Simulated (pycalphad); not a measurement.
CALPHAD calculation (pycalphad, COST 507 light-alloy database (1999)), 1 atm. The database dates from 1999; later assessments differ in places, in temperatures and in the compounds included. Not assessed as a whole: an extrapolation from subsystems, which can miss ternary compounds. Phase fractions are per mole of atoms.

**Question.** Give the equilibrium state of Ti-0.4438V-6.093Si (wt.%) at 677 °C.

**Answer.** HCP_A3, fraction 0.612, with 0.70 V, 0.25 Si wt.%; SITI3, fraction 0.388, with no V, 16.4 Si wt.%.

**Question.** Give the equilibrium state of Ti-0.4438V-6.093Si (wt.%) at 1277 °C.

**Answer.** BCC_A2, fraction 0.827, with 0.52 V, 2.7 Si wt.%; SI3TI5, fraction 0.173, with no V, 24.6 Si wt.%.

Database names, with the compositions (at.%) that they take in these runs: SI3TI5: Ti 64 Si 36; SITI3: Ti 75 Si 25. BCC_A2 is bcc; HCP_A3 is hcp. An entry "none" or "no" means that the model of the phase leaves that element out.
